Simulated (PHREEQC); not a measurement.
KI is added in steps, without added water, to 1 kg of water holding 0.0059 mol/kgw ZnSO4, 5.6e-05 mol/kgw H3BO3 and 0.071 mol/kgw HCl, at 7.6 °C. Oxygen is held at 0.21 atm. No CO2 enters from the air. The run lets Zn(OH)2-e, Zn4(OH)6SO4, Zn5(OH)8Cl2, Goslarite precipitate or redissolve, and no other solid.

Base run: PHREEQC, ion-association model, wateq4f.dat. Each further column changes one thing. The table gives KSO4- (mol/kgw).

```
KI added (mol)      base  temperature from 7.6 to 80 °C  H3BO3 from 5.6e-05 to 5.6e-06 mol/kgw  temperature from 7.6 to 40 °C  no solid may form
--------------  --------  -----------------------------  -------------------------------------  -----------------------------  -----------------
0                      0                              0                                      0                              0                  0
0.02333          8.28e-5                        6.55e-5                                8.28e-5                        9.00e-5            8.28e-5
0.04667         0.000159                       0.000127                               0.000159                       0.000173           0.000159
0.07            0.000229                       0.000185                               0.000229                       0.000250           0.000229
0.09333         0.000295                       0.000240                               0.000295                       0.000323           0.000295
0.1167          0.000357                       0.000293                               0.000357                       0.000391           0.000357
0.14            0.000415                       0.000343                               0.000415                       0.000456           0.000415
```

Away from 25 °C the constants follow the database's enthalpies or fits; those with neither stay at their 25 °C values.
